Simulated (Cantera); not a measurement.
Charge: 1 mol Si, a varied amount of N₂O, 20 mol H₂, held at 10.0 mbar.

Method: chemical equilibrium by Gibbs-energy minimisation in Cantera with the NASA 1993 tables (ideal gas, pure condensed phases). Candidate condensed phases: H₂O, Si, SiO₂, Si₂N₂O, Si₃N₄; 35 gas species. Mutual solubility and eutectic melting of coexisting phases are not modelled. The tables hold silica as quartz up to 1696 K and as liquid above; real silica turns to tridymite and cristobalite and melts near 1996 K. Kinetics and transport are ignored.

Task: What condenses at these points (T in °C, n(N₂O) in mol): (1800, 3.4); (1100, 0.47); (900, 1.6); (1600, 0.47); (1200, 3.4); (1900, 1.6)?

Result: 
```
T (°C)  n(N₂O) in mol  condensed phases  Si condensed (%)
------  -------------  ----------------  ----------------
1800              3.4          gas only               0.0
1100             0.47       Si + Si₂N₂O              99.9
900               1.6     SiO₂ + Si₂N₂O             100.0
1600             0.47                Si              50.8
1200              3.4              SiO₂             100.0
1900              1.6          gas only               0.0
```
